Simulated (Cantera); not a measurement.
A freely propagating, adiabatic, planar premixed flame of C2H6 : O2 : N2 = 1 : 3.18 : 12 (molar parts), equivalence ratio 1.1, unburnt at 500 K and 0.987 atm; mixture-averaged transport, grid criteria slope 0.08 and curve 0.16, no radiation.

Detailed kinetics in Cantera: GRI-Mech 3.0 (53 species, 325 reactions). Burning velocities carry a grid error of a few per cent, more on coarse grids.

**Question.** How do the results move with these cheaper or finer settings: unity-Lewis-number transport; multicomponent transport; multicomponent+Soret transport; grid criteria slope 0.5, curve 1; grid criteria slope 0.25, curve 0.5; grid criteria slope 0.03, curve 0.06?

**Answer.** 
```csv
setting,laminar burning velocity,thermal thickness,peak x(OH),peak x(H2),grid points
as above,101 cm/s,0.309 mm,0.00921,0.0287,144
unity-Lewis-number transport,69.4 cm/s,0.385 mm,0.00956,0.0268,147
multicomponent transport,101 cm/s,0.314 mm,0.00921,0.0289,144
multicomponent+Soret transport,100.0 cm/s,0.314 mm,0.00920,0.0275,144
"grid criteria slope 0.5, curve 1",108 cm/s,0.343 mm,0.00943,0.0292,42
"grid criteria slope 0.25, curve 0.5",103 cm/s,0.320 mm,0.00926,0.0293,65
"grid criteria slope 0.03, curve 0.06",99.2 cm/s,0.307 mm,0.00915,0.0284,354
```
The base run took very roughly 11 core-seconds.
Unity Lewis numbers drop preferential diffusion, which matters most where H2 and H carry the flame; Soret adds thermal diffusion.
